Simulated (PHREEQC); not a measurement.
Predominance of Mn at 25 °C: total Mn 2e-06 mol/kgw, in an inert sodium salt; pH is set by adding NaOH or an inert acid, and the ionic strength runs from 0.0010 to 0.14 mol/kgw over the map. No CO2 enters from the air. The second axis is pe, inside the stability field of water, with full redox equilibrium. Solids allowed: Pyrochroite, Pyrolusite, Manganite, Hausmannite, Bixbyite. Others were left out.  Each point names the form that holds most of the Mn.

Computed with PHREEQC (ion-association model, wateq4f.dat).

At pe = -1, how does the predominant form change with pH (grid from 2 to 13, step 1)?

Mn+2 at pH 2 to 10; Hausmannite (solid) at pH 11 to 13.

At pe = 16, how does the predominant form change with pH (grid from 1 to 4, step 1)?

Mn+2 at pH 1 to 3; Pyrolusite (solid) at pH 4.

Phases and species missing from the database can't appear, and slow reactions may keep a real system off this map.
